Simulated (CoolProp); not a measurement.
Vapour pressure (MPa) of CF3OCH3 (HFE-143m): the reference equation beside estimates from Tc = 104.8 °C, pc = 3.645 MPa, ω = 0.289. Clausius-Clapeyron is anchored at 2.45 °C with a constant enthalpy of vaporisation of 19.62 kJ/mol.

Computed with CoolProp (reference Helmholtz-energy equation of state, Akasaka 2012).

```csv
T (°C),reference,Clausius-Clapeyron,Redlich-Kwong,Peng-Robinson
-11.95,0.1642,0.1745,0.2860,0.1641
-8.35,0.1887,0.1973,0.3213,0.1886
-4.75,0.2161,0.2223,0.3597,0.2158
-1.15,0.2463,0.2498,0.4013,0.2460
2.45,0.2797,0.2797,0.4461,0.2793
6.05,0.3165,0.3124,0.4944,0.3160
9.65,0.3569,0.3479,0.5464,0.3564
13.25,0.4010,0.3864,0.6020,0.4005
16.95,0.4506,0.4292,0.6632,0.4501
```

Absolute difference from the reference over all 9 rows, mean and median: Clausius-Clapeyron 3.0 and 2.9 %, Redlich-Kwong 60.0 and 59.5 %, Peng-Robinson 0.1 and 0.1 %.
